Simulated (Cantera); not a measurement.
A perfectly stirred reactor is fed with C₂H₄ : O₂ : N₂ = 1 : 3.49 : 13.1 (molar parts), at 405 Torr; it is adiabatic with a 725 K inlet, and is followed from long to short residence time, starting on the burning branch (τ in s: 0.065, 0.031, 0.015, 0.0071, 0.0034, 0.0016, 0.00078, 0.00037, 0.00018, 8.6e-05, 4.1e-05, 2e-05).

Model: GRI-Mech 3.0 (53 species, 325 reactions), integrated in Cantera. GRI-Mech 3.0 was tuned for natural gas; its chemistry of ethylene as a main component is partial and can be far from experiment.

Question: Predict: blow-out, bracketed by the residence times tried; x(C₂H₄) at τ = 65.0 ms; x(O₂) at τ = 65.0 ms; x(CO) at τ = 65.0 ms; x(H₂O₂) at τ = 65.0 ms; x(CH₃) at τ = 65.0 ms; x(C₂H₄) at τ = 0.780 ms; x(O₂) at τ = 0.780 ms; x(CO) at τ = 0.780 ms; x(H₂O₂) at τ = 0.780 ms; x(CH₃) at τ = 0.780 ms.

Answer: 
```
Property                                                                       Value
------------------------------------------------  ----------------------------------
blow-out, bracketed by the residence times tried  burning at 41.0 µs, out at 20.0 µs
x(C₂H₄) at τ = 65.0 ms                                                       1.13e-6
x(O₂) at τ = 65.0 ms                                                          0.0333
x(CO) at τ = 65.0 ms                                                          0.0195
x(H₂O₂) at τ = 65.0 ms                                                       7.68e-8
x(CH₃) at τ = 65.0 ms                                                        1.96e-7
x(C₂H₄) at τ = 0.780 ms                                                      4.35e-5
x(O₂) at τ = 0.780 ms                                                         0.0453
x(CO) at τ = 0.780 ms                                                         0.0388
x(H₂O₂) at τ = 0.780 ms                                                      1.10e-7
x(CH₃) at τ = 0.780 ms                                                       7.62e-6
```
